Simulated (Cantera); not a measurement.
Cantera with NASA thermochemical tables; ideal gases at 1 bar, condensed phases pure. Values are per mole of reaction as written; species without (g) are pure solids or liquids, kept so even where they would boil at 1 bar.

6 Ni + 2 H(g) + 2 CS₂(g) = 2 Ni₃S₂ + C₂H₂(g), with ΔH° = -874.4 kJ and ΔS° = -416.0 J/K at 300 K.

**Question.** How far is the shortcut ΔG° ≈ ΔH°(300 K) − T·ΔS°(300 K) from the full temperature-dependent value at 373, 398, 423, 448, 473, 498, 523, 548, 573, 598 K?

**Answer.** 
| T (K) | shortcut (kJ) | full (kJ) | difference (kJ) | difference in log10 K |
|---|---|---|---|---|
| 373 | -719.2 | -719.1 | -0.1 | 0.01 |
| 398 | -708.8 | -708.6 | -0.1 | 0.02 |
| 423 | -698.4 | -698.2 | -0.2 | 0.03 |
| 448 | -688.0 | -687.7 | -0.3 | 0.03 |
| 473 | -677.6 | -677.2 | -0.4 | 0.04 |
| 498 | -667.2 | -666.7 | -0.5 | 0.05 |
| 523 | -656.8 | -656.2 | -0.6 | 0.06 |
| 548 | -646.4 | -645.6 | -0.7 | 0.07 |
| 573 | -636.0 | -635.1 | -0.9 | 0.08 |
| 598 | -625.6 | -624.5 | -1.0 | 0.09 |
The shortcut ignores the heat-capacity change of the reaction.
